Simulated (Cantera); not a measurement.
Source: NASA polynomial tables (part measured, part estimated), evaluated in Cantera. Values are per mole of reaction as written; species without (g) are pure solids or liquids, kept so even where they would boil at 1 bar.

NH3(g) + 2 CsOH → NO2(g) + 5 H(g) + 2 Cs, with ΔH° = 2003.6 kJ and ΔS° = 594.2 J/K at 300 K.

### Question
How far is the shortcut ΔG° ≈ ΔH°(300 K) − T·ΔS°(300 K) from the full temperature-dependent value at 375, 525, 675, 825, 975 K?

### Answer
```tsv
T (K)	shortcut (kJ)	full (kJ)	difference (kJ)	difference in log10 K	condensed phases
375	1780.8	1779.5	1.3	-0.18	CsOH(s), Cs(l)
525	1691.7	1688.4	3.3	-0.33	CsOH(s), Cs(l)
675	1602.6	1601.6	1.0	-0.08	CsOH(l), Cs(l)
825	1513.4	1515.7	-2.3	0.14	CsOH(l), Cs(l)
975	1424.3	1429.9	-5.6	0.30	CsOH(l), Cs(l)
```
The shortcut ignores heat capacities and the phase changes listed.
